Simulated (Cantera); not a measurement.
A perfectly stirred reactor is fed with C2H6 : O2 : N2 = 1 : 2.19 : 8.22 (molar parts), at 9.87 atm; it is adiabatic with a 725 K inlet, and is followed from long to short residence time, starting on the burning branch (τ in s: 0.18, 0.074, 0.03, 0.012, 0.005, 0.002, 0.00083, 0.00034, 0.00014, 5.6e-05, 2.3e-05, 9.3e-06).

Model: GRI-Mech 3.0 (53 species, 325 reactions), integrated in Cantera.

Question: Predict: blow-out, bracketed by the residence times tried; x(C2H6) at τ = 0.180 s; x(O2) at τ = 0.180 s; x(N2O) at τ = 0.180 s; x(OH) at τ = 0.180 s; x(C2H6) at τ = 0.830 ms; x(O2) at τ = 0.830 ms; x(NO2) at τ = 0.830 ms; x(N2O) at τ = 0.830 ms; x(OH) at τ = 0.830 ms.

Answer: 
```json
{
 "blow_out_bracketed_by_the_residence_times_tried": "burning at 56.0 µs, out at 23.0 µs",
 "x(C2H6) at τ = 0.180 s": "7.33e-8",
 "x(O2) at τ = 0.180 s": "8.75e-6",
 "x(N2O) at τ = 0.180 s": "4.65e-9",
 "x(OH) at τ = 0.180 s": "0.000143",
 "x(C2H6) at τ = 0.830 ms": "1.68e-5",
 "x(O2) at τ = 0.830 ms": "0.00118",
 "x(NO2) at τ = 0.830 ms": "2.51e-9",
 "x(N2O) at τ = 0.830 ms": "4.90e-8",
 "x(OH) at τ = 0.830 ms": "0.000257"
}
```
